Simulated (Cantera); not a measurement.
An isothermal, constant-pressure homogeneous reactor starts with 0.630 % C2H6, 0.886 % O2, 98.5 % N2, at 1498 K and 1000000 Pa.

Model: GRI-Mech 3.0 (53 species, 325 reactions), integrated in Cantera.

x: mole fraction; the columns are a selection and need not sum to one.

| t (s) | x C2H6 | x O2 | x H2 | x O | x CH4 | x HO2 |
|---|---|---|---|---|---|---|
| 3.00e-6 | 0.00627 | 0.00886 | 5.34e-6 | 5.53e-8 | 2.47e-6 | 5.34e-7 |
| 1.28e-5 | 0.00580 | 0.00879 | 0.000303 | 6.24e-7 | 4.61e-5 | 1.10e-5 |
| 5.46e-5 | 0.00231 | 0.00781 | 0.00308 | 2.19e-6 | 0.000453 | 1.72e-5 |
| 0.000233 | 5.17e-5 | 0.00295 | 0.00705 | 8.97e-7 | 0.00113 | 4.51e-6 |
| 0.000994 | 1.80e-5 | 0.00105 | 0.00735 | 9.76e-8 | 0.00109 | 9.62e-7 |
| 0.00424 | 5.61e-6 | 0.000330 | 0.00727 | 1.09e-8 | 0.00107 | 1.68e-7 |
| 0.0181 | 1.26e-6 | 7.54e-5 | 0.00724 | 9.15e-10 | 0.00108 | 1.82e-8 |
| 0.0772 | ___ | ___ | 0.00739 | 4.01e-11 | 0.00107 | 8.82e-10 |
| 0.330 | 3.28e-7 | 9.35e-10 | 0.00792 | <1e-12 | 0.00101 | <1e-12 |
| 1.41 | 2.03e-7 | <1e-12 | 0.00889 | <1e-12 | 0.000825 | <1e-12 |
| 6.00 | ___ | <1e-12 | ___ | <1e-12 | ___ | <1e-12 |

### Question
Complete the blanks.

### Answer

- 0.0772, x C2H6: 4.42e-7
- 0.0772, x O2: 5.84e-6
- 6.00, x C2H6: 1.05e-7
- 6.00, x H2: 0.00991
- 6.00, x CH4: 0.000611
